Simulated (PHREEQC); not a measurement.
A solution holds 2.5 mol MgSO4, 0.04 mol MnCl2, 0.0017 mol H4SiO4 and 0.28 mol H2SO4 per kg of water, at 25 °C. Closed to the air; pH follows from the charge balance.

Model: Pitzer model, pitzer.dat, run in PHREEQC.

Q: Give the saturation index SI = log(IAP/K) of Epsomite (MgSO4:7H2O), SiO2(a) (SiO2), Hexahydrite (MgSO4:6H2O), Kieserite (MgSO4:H2O), before anything precipitates. Which could form?

A: Epsomite -0.13; SiO2(a) +0.32; Hexahydrite -0.37; Kieserite -1.46. Supersaturated: SiO2(a). (pH 0.51.)

In brines, pH and single-ion activities rest on the MacInnes convention.
